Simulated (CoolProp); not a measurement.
A single-stage vapour-compression cycle with R1234ze(Z): evaporating at 287.15 K (dew point), condensing at 349.15 K (bubble point), superheat 5 K, subcooling 2 K, compressor efficiency 0.85, no pressure losses. Each further row changes one setting.

Model: reference Helmholtz-energy equation of state, Akasaka 2019, in CoolProp.

```csv
case,cooling COP,pressure ratio,discharge temperature (K),refrigerating effect (kJ/kg),volumetric capacity (kJ/m³)
as stated,2.96,6.54,359.2,137,808
evaporating temperature 292.15 K,3.36,5.43,358.3,140,986
condensing temperature 344.15 K,3.33,5.77,354.2,144,850
subcooling 7 K,3.11,6.54,359.2,144,850
superheat 15 K,3.01,6.54,368.9,145,825
compressor efficiency 0.75,2.61,6.54,364.8,137,808
```
